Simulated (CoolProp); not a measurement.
CF3OCH3 (HFE-143m) along the isotherm 420 K: Z from the reference equation and from simpler models built on Tc = 377.9 K, pc = 36.45 bar, ω = 0.289; each cubic takes its own stable root.

Model: reference Helmholtz-energy equation of state, Akasaka 2012, in CoolProp.

| p (bar) | phase | reference |
|---|---|---|
| 4.8 | gas | 0.9662 |
| 9.6 | gas | 0.9312 |
| 14.4 | gas | 0.8949 |
| 19.2 | gas | 0.8572 |
| 24 | gas | 0.8179 |
| 28.8 | gas | 0.7769 |
| 33.6 | gas | 0.7339 |
| 38.4 | supercritical | 0.6888 |
| 43.2 | supercritical | 0.6414 |
| 48 | supercritical | 0.5922 |
| 52.8 | supercritical | 0.5428 |
| 57.6 | supercritical | 0.4964 |
| 62.4 | supercritical | 0.4580 |
| 67.2 | supercritical | 0.4308 |
| 72 | supercritical | 0.4147 |

Q: How far does each simpler model (van der Waals, Redlich-Kwong) lie from the reference over these 15 states: mean and median of the absolute difference, and the worst?

A: 
- van der Waals: mean 3.6 %, median 1.0 %, worst +12.0 % at 420 K and 72 bar
- Redlich-Kwong: mean 1.3 %, median 0.5 %, worst +7.7 % at 420 K and 72 bar
